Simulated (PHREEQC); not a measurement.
KOH is added in steps, without added water, to 1 kg of water holding 32 mmol/kgw H3PO4, 59 mmol/kgw K2HPO4 and 0.053 mmol/kgw H4SiO4, at 25 °C. O2 is buffered at 0.21 atm. CO2 from the air is kept out. Solids allowed: Quartz. Others were left out.

Base run: PHREEQC, ion-association model, wateq4f.dat. Each further column changes one thing. The table gives pH.

| KOH added (mol) | base | 0.019 mol/kgw NaH2PO4 added | temperature from 25 to 80 °C | H3PO4 replaced by Na2HPO4 at the same molality | no solid may form |
|---|---|---|---|---|---|
| 0 | 6.44 | 6.31 | 6.29 | 9.18 | 6.44 |
| 0.008156 | 6.60 | 6.46 | 6.45 | 10.61 | 6.60 |
| 0.01631 | 6.75 | 6.59 | 6.60 | 10.94 | 6.75 |
| 0.02447 | 6.90 | (withheld) | 6.75 | 11.14 | 6.90 |
| 0.03263 | 7.05 | 6.83 | 6.90 | 11.30 | 7.05 |
| 0.04078 | 7.23 | 6.96 | 7.08 | 11.43 | 7.23 |
| 0.04622 | 7.37 | 7.05 | 7.22 | (withheld) | 7.37 |
| 0.05437 | 7.68 | 7.19 | 7.52 | 11.63 | 7.68 |
| 0.06253 | 8.51 | 7.37 | 8.32 | 11.74 | 8.51 |
| 0.07069 | 10.52 | 7.62 | 9.85 | 11.85 | 10.52 |
| 0.07884 | 10.89 | (withheld) | 10.20 | 11.96 | 10.89 |
| 0.087 | 11.11 | 10.19 | 10.40 | 12.06 | 11.11 |

Complete the blanks.


- 0.02447, 0.019 mol/kgw NaH2PO4 added: 6.71
- 0.04622, H3PO4 replaced by Na2HPO4 at the same molality: 11.52
- 0.07884, 0.019 mol/kgw NaH2PO4 added: 8.12

H3PO4, which wateq4f.dat lacks, is added to it with the constant of phreeqc.dat. Constants without temperature data keep their 25 °C values here.
